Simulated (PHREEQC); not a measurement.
PHREEQC input (ion-association model, phreeqc.dat):

```
SOLUTION 1
  temp 30
  units mmol/kgw
  pH 7 charge
  P 2.8
  K 41.8
  Cl 1.6
  Na 1.6
END
```

Output (species under 1e-08 mol/kgw left out):

```
Initial solution 1.

-----------------------------Solution composition------------------------------

	Elements           Molality       Moles

	Cl                1.600e-03   1.600e-03
	K                 4.180e-02   4.180e-02
	Na                1.600e-03   1.600e-03
	P                 2.800e-03   2.800e-03

----------------------------Description of solution----------------------------

                                       pH  =  12.276      Charge balance
                                       pe  =   4.000
    Specific Conductance (µS/cm,  30°C)  = 10115
                        Density (g/cm³)  =   0.99796
                               Volume (L)  =   1.00463
                        Activity of water  =   0.999
                 Ionic strength (mol/kgw)  =   5.020e-02
                       Mass of water (kg)  =   1.000e+00
                 Total alkalinity (eq/kg)  =   3.900e-02
                       Temperature (°C)  =  30.00
                  Electrical balance (eq)  =  -4.408e-15
 Percent error, 100*(Cat-|An|)/(Cat+|An|)  =  -0.00
                               Iterations  =  11
                                  Total H  = 1.110474e+02
                                  Total O  = 5.555159e+01

----------------------------Distribution of species----------------------------

                                               Log       Log       Log    mole V
   Species          Molality    Activity  Molality  Activity     Gamma  cm³/mol

   OH-             3.417e-02   2.767e-02    -1.466    -1.558    -0.092     -3.70
   H2O             5.551e+01   9.986e-01     1.744    -0.001     0.000     18.09
Cl            1.600e-03
   Cl-             1.600e-03   1.300e-03    -2.796    -2.886    -0.090     18.38
K             4.180e-02
   K+              4.177e-02   3.389e-02    -1.379    -1.470    -0.091      9.32
   KHPO4-          2.730e-05   2.258e-05    -4.564    -4.646    -0.082     38.02
Na            1.600e-03
   Na+             1.599e-03   1.316e-03    -2.796    -2.881    -0.084     -0.97
   NaHPO4-         1.060e-06   8.771e-07    -5.975    -6.057    -0.082     37.25
P             2.800e-03
   PO4-3           2.029e-03   3.208e-04    -2.693    -3.494    -0.801    -22.05
   HPO4-2          7.423e-04   3.417e-04    -3.129    -3.466    -0.337      7.29
   KHPO4-          2.730e-05   2.258e-05    -4.564    -4.646    -0.082     38.02
   NaHPO4-         1.060e-06   8.771e-07    -5.975    -6.057    -0.082     37.25

------------------------------Saturation indices-------------------------------

  Phase               SI** log IAP   log K(303 K,   1 atm)

  H2(g)           -32.61    -35.72   -3.11  H2
  H2O(g)           -1.38     -0.00    1.38  H2O
  Halite           -7.34     -5.77    1.57  NaCl
  O2(g)           -16.42    -19.35   -2.93  O2
  Sylvite          -5.28     -4.36    0.92  KCl

**For a gas, SI = log10(fugacity). Fugacity = pressure * phi / 1 atm.
  For ideal gases, phi = 1.
```

No solid was allowed to form. Species that the database lacks are ignored. Rows of some solids may be left out of the saturation table. The pe isn't typed and stays at its default of 4, so the indices of metals, sulfur and redox gases mean little.
